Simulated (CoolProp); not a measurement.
A single-stage vapour-compression cycle with the fluid: evaporating at 249.15 K (dew point), condensing at 296.15 K (bubble point), superheat 0 K, subcooling 5 K, compressor efficiency 0.6, no pressure losses. The same conditions are run with several fluids, on thermodynamics alone (safety and materials aside).

Model: reference Helmholtz-energy equation of state of each fluid (C3F8 (R218): Lemmon 2006; CF3OCH3 (HFE-143m): Akasaka 2012; R22: Kamei 1995; R404A: Lemmon 2003; CH3F (R41): Lemmon 2006; R152A: Outcalt 1996), in CoolProp. Blends and air are pseudo-pure fits.

**Question.** Rank C3F8 (R218), CF3OCH3 (HFE-143m), R22, R404A, CH3F (R41), R152A by cooling COP, highest first.

**Answer.** R152A (2.75), R22 (2.69), CF3OCH3 (HFE-143m) (2.66), R404A (2.49), CH3F (R41) (2.34), C3F8 (R218) (2.22)

| fluid | pressure ratio | discharge temperature (K) | refrigerating effect (kJ/kg) | volumetric capacity (kJ/m³) |
|---|---|---|---|---|
| C3F8 (R218) | 4.71 | 296.1 | 55.5 | 952 |
| CF3OCH3 (HFE-143m) | 5.44 | 322.1 | 156 | 789 |
| R22 | 4.72 | 355.2 | 174 | 1620 |
| R404A | 4.62 | 321.4 | 127 | 1690 |
| CH3F (R41) | 3.64 | 367.0 | 287 | 5740 |
| R152A | 5.54 | 347.2 | 259 | 874 |

The compression ends wet for: C3F8 (R218).
